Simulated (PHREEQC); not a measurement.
PHREEQC input (ion-association model, wateq4f.dat):

```
SOLUTION 1
  temp 91
  units mmol/kgw
  pH 3.4
  pe 10.9
  Na 2.41 charge
  K 0.582
  Ca 0.836
  Mg 0.32
  Cl 1.92
  S(6) 2.11
  Cu(2) 0.00505
  B 0.0466
END
```

Output:

```
Initial solution 1.

-----------------------------Solution composition------------------------------

	Elements           Molality       Moles

	B                 4.660e-05   4.660e-05
	Ca                8.360e-04   8.360e-04
	Cl                1.920e-03   1.920e-03
	Cu(2)             5.050e-06   5.050e-06
	K                 5.820e-04   5.820e-04
	Mg                3.200e-04   3.200e-04
	Na                2.549e-03   2.549e-03  Charge balance
	S(6)              2.110e-03   2.110e-03

----------------------------Description of solution----------------------------

                                       pH  =   3.400
                                       pe  =  10.900
                        Activity of water  =   1.000
                 Ionic strength (mol/kgw)  =   7.733e-03
                       Mass of water (kg)  =   1.000e+00
                 Total alkalinity (eq/kg)  =  -6.871e-04
                       Temperature (°C)  =  91.00
                  Electrical balance (eq)  =   2.569e-11
 Percent error, 100*(Cat-|An|)/(Cat+|An|)  =   0.00
                               Iterations  =   8
                                  Total H  = 1.110133e+02
                                  Total O  = 5.551480e+01

----------------------------Distribution of species----------------------------

                                               Log       Log       Log    mole V
   Species          Molality    Activity  Molality  Activity     Gamma  cm³/mol

   H+              4.372e-04   3.981e-04    -3.359    -3.400    -0.041      0.00
   OH-             1.080e-09   9.701e-10    -8.967    -9.013    -0.047     (0)
   H2O             5.551e+01   9.999e-01     1.744    -0.000     0.000     18.68
B             4.660e-05
   H3BO3           4.660e-05   4.668e-05    -4.332    -4.331     0.001     (0)
   H2BO3-          2.020e-10   1.809e-10    -9.695    -9.743    -0.048     (0)
Ca            8.360e-04
   Ca+2            6.816e-04   4.522e-04    -3.166    -3.345    -0.178     (0)
   CaSO4           1.531e-04   1.533e-04    -3.815    -3.814     0.001     (0)
   CaHSO4+         1.354e-06   1.217e-06    -5.869    -5.915    -0.046     (0)
   CaOH+           2.084e-13   1.885e-13   -12.681   -12.725    -0.044     (0)
Cl            1.920e-03
   Cl-             1.920e-03   1.725e-03    -2.717    -2.763    -0.047     (0)
   CuCl+           1.962e-07   1.765e-07    -6.707    -6.753    -0.046     (0)
   CuCl2           2.926e-10   2.932e-10    -9.534    -9.533     0.001     (0)
   CuCl3-          5.196e-15   4.673e-15   -14.284   -14.330    -0.046     (0)
   CuCl4-2         2.134e-19   1.411e-19   -18.671   -18.850    -0.179     (0)
Cu(2)         5.050e-06
   Cu+2            4.034e-06   2.697e-06    -5.394    -5.569    -0.175     (0)
   CuSO4           8.189e-07   8.204e-07    -6.087    -6.086     0.001     (0)
   CuCl+           1.962e-07   1.765e-07    -6.707    -6.753    -0.046     (0)
   CuCl2           2.926e-10   2.932e-10    -9.534    -9.533     0.001     (0)
   CuOH+           7.531e-11   6.773e-11   -10.123   -10.169    -0.046     (0)
   Cu2(OH)2+2      6.560e-13   4.293e-13   -12.183   -12.367    -0.184     (0)
   Cu(OH)2         3.548e-13   3.554e-13   -12.450   -12.449     0.001     (0)
   CuCl3-          5.196e-15   4.673e-15   -14.284   -14.330    -0.046     (0)
   CuCl4-2         2.134e-19   1.411e-19   -18.671   -18.850    -0.179     (0)
   Cu(OH)3-        5.980e-23   5.379e-23   -22.223   -22.269    -0.046     (0)
   Cu(OH)4-2       4.119e-32   2.695e-32   -31.385   -31.569    -0.184     (0)
H(0)          2.073e-32
   H2              1.036e-32   1.038e-32   -31.984   -31.984     0.001     (0)
K             5.820e-04
   K+              5.715e-04   5.134e-04    -3.243    -3.290    -0.047     (0)
   KSO4-           1.052e-05   9.500e-06    -4.978    -5.022    -0.044     (0)
Mg            3.200e-04
   Mg+2            1.946e-04   1.299e-04    -3.711    -3.886    -0.176     (0)
   MgSO4           1.254e-04   1.256e-04    -3.902    -3.901     0.001     (0)
   MgOH+           1.721e-10   1.558e-10    -9.764    -9.807    -0.043     (0)
Na            2.549e-03
   Na+             2.530e-03   2.279e-03    -2.597    -2.642    -0.045     (0)
   NaSO4-          1.828e-05   1.650e-05    -4.738    -4.782    -0.044     (0)
O(0)          2.122e-11
   O2              1.061e-11   1.063e-11   -10.974   -10.973     0.001     (0)
S(6)          2.110e-03
   SO4-2           1.552e-03   1.026e-03    -2.809    -2.989    -0.180     (0)
   HSO4-           2.486e-04   2.239e-04    -3.604    -3.650    -0.045     (0)
   CaSO4           1.531e-04   1.533e-04    -3.815    -3.814     0.001     (0)
   MgSO4           1.254e-04   1.256e-04    -3.902    -3.901     0.001     (0)
   NaSO4-          1.828e-05   1.650e-05    -4.738    -4.782    -0.044     (0)
   KSO4-           1.052e-05   9.500e-06    -4.978    -5.022    -0.044     (0)
   CaHSO4+         1.354e-06   1.217e-06    -5.869    -5.915    -0.046     (0)
   CuSO4           8.189e-07   8.204e-07    -6.087    -6.086     0.001     (0)

------------------------------Saturation indices-------------------------------

  Phase               SI** log IAP   log K(364 K,   1 atm)

  Antlerite       -14.39     -6.10    8.29  Cu3(OH)4SO4
  Atacamite        -8.56     -3.70    4.86  Cu2(OH)3Cl
  Brochantite     -20.21     -4.87   15.34  Cu4(OH)6SO4
  Brucite         -10.33      2.91   13.24  Mg(OH)2
  Chalcanthite     -6.11     -8.56   -2.45  CuSO4:5H2O
  Cu(OH)2          -5.38      1.23    6.61  Cu(OH)2
  CuOCuSO4        -14.13     -7.33    6.80  CuO:CuSO4
  CuSO4            -9.16     -8.56    0.60  CuSO4
  Epsomite         -5.11     -6.88   -1.77  MgSO4:7H2O
  Gypsum           -1.53     -6.33   -4.80  CaSO4:2H2O
  H2(g)           -28.60    -31.98   -3.38  H2
  H2O(g)           -0.11     -0.00    0.11  H2O
  Halite           -7.11     -5.41    1.70  NaCl
  Langite         -16.39     -4.87   11.53  Cu4(OH)6SO4:H2O
  Melanothallite  -13.19    -11.10    2.09  CuCl2
  Mirabilite       -9.68     -8.27    1.41  Na2SO4:10H2O
  O2(g)            -7.86    -10.97   -3.11  O2
  Portlandite     -15.23      3.46   18.68  Ca(OH)2
  Tenorite         -4.36      1.23    5.60  CuO
  Thenardite       -8.02     -8.27   -0.25  Na2SO4

**For a gas, SI = log10(fugacity). Fugacity = pressure * phi / 1 atm.
  For ideal gases, phi = 1.
```

No solid was allowed to form. Complexes and solids missing from the database can't appear. Constants without temperature data keep their 25 °C values here. Rows of some solids may be left out of the saturation table. Solids whose constants lack an enthalpy keep their 25 °C log K in the table.
